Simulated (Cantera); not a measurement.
Stirred combustor or abatement burner

A perfectly stirred reactor is fed with 3.53 % C2H6, 20.3 % O2, 76.2 % N2, equivalence ratio 0.61, at 83000 Pa; it is adiabatic with a 650 K inlet, and is followed from long to short residence time, starting on the burning branch (τ in s: 0.23, 0.077, 0.026, 0.009, 0.0031, 0.0011, 0.00036, 0.00012, 4.2e-05).

Computed with Cantera and GRI-Mech 3.0 (53 species, 325 reactions).

```
τ (s)    T (K)    x C2H6    x O2   x H2O2    x CH2O    x N2O      x NO
-------  -----  --------  ------  -------  --------  -------  --------
0.23      1979   2.85e-7  0.0772  5.21e-8   2.14e-7  2.96e-7  0.000284
0.077     1972   7.07e-7  0.0773  6.33e-8   4.71e-7  3.79e-7  0.000160
0.026     1958   1.62e-6  0.0774  8.57e-8   1.01e-6  4.46e-7   9.74e-5
0.0090    1935   3.53e-6  0.0777  1.22e-7   2.24e-6  4.41e-7   5.80e-5
0.0031    1899   7.77e-6  0.0784  1.76e-7   5.28e-6  3.85e-7   3.34e-5
0.0011    1848   1.75e-5  0.0797  2.54e-7   1.26e-5  3.21e-7   2.01e-5
0.00036   1773   4.79e-5  0.0828  3.87e-7   3.47e-5  2.56e-7   1.13e-5
0.00012   1661  0.000200  0.0918  6.29e-7  0.000129  1.72e-7   4.03e-6
4.2e-5     650    0.0353   0.203   <1e-12    <1e-12   <1e-12    <1e-12
```
x: mole fraction; the columns are a selection and need not sum to one.
